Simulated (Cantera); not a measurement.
A closed system holds: 1 mol CO, 0.09 mol NH3, held at 1802 °C and 0.133 bar.

Equilibrium computed with Cantera from the NASA thermochemical tables; the gas is ideal and each condensed phase is pure. Candidate condensed phases: C, C6H6, C7H8, C8H18, H2O; 136 gas species. Equilibrium is a limit: real reactors are often held back by kinetics, nucleation or transport.

Base state: CO 0.846, H2 0.113, N2 0.0381, H 0.00245, HCN 5.84e-5, CO2 3.81e-5, H2O 2.47e-5 (mole fractions); condensed: gas only.

Problem. What changes in the equilibrium state with this change: CO replaced by C2H2?

Solution. 
```tsv
species	before	after
H2	0.113	0.952
N2	0.0381	0.0361
H	0.00245	0.00712
CO	0.846	0
CO2	3.81e-5	0
H2O	2.47e-5	0
C2H2 (acetylene)	2.89e-7	0.00118
C(graphite), mol	0	1.99
```

Problem. What changes in the equilibrium state with this change: NH3 from 0.09 to 0.46 mol?

Solution. 
```csv
species,before,after
CO,0.846,0.520
H2,0.113,0.356
N2,0.0381,0.119
H2O,2.47e-5,8.50e-5
H,0.00245,0.00435
HCN,5.84e-5,0.000103
CO2,3.81e-5,2.55e-5
```
